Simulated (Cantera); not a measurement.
Cantera with NASA thermochemical tables; ideal gases at 1 bar, condensed phases pure. Values are per mole of reaction as written; species without (g) are pure solids or liquids, kept so even where they would boil at 1 bar. The tables' values for BOCl are old estimates.

Problem. Between 873 and 2873 K, where is each reaction favourable under standard conditions?
- 6 BN + 2 O3(g) → 3 B2O2(g) + 6 N(g)
- 2 N2O(g) + 2 B → 4 N(g) + B2O2(g)
- N2O(g) + Cl(g) + BN → 3 N(g) + BOCl(g)

Solution. 
- 6 BN + 2 O3(g) → 3 B2O2(g) + 6 N(g): ΔG° is 1725 kJ at 873 K and -479 kJ at 2873 K; it changes sign between 2273 and 2473 K. ΔH° is 2605 kJ and ΔS° 1074 J/K at 2873 K.
- 2 N2O(g) + 2 B → 4 N(g) + B2O2(g): ΔG° is 909 kJ at 873 K and 86 kJ at 2873 K; it stays positive (K < 1). ΔH° is 1158 kJ and ΔS° 373 J/K at 2873 K.
- N2O(g) + Cl(g) + BN → 3 N(g) + BOCl(g): ΔG° is 884 kJ at 873 K and 267 kJ at 2873 K; it stays positive (K < 1). ΔH° is 1142 kJ and ΔS° 304 J/K at 2873 K.
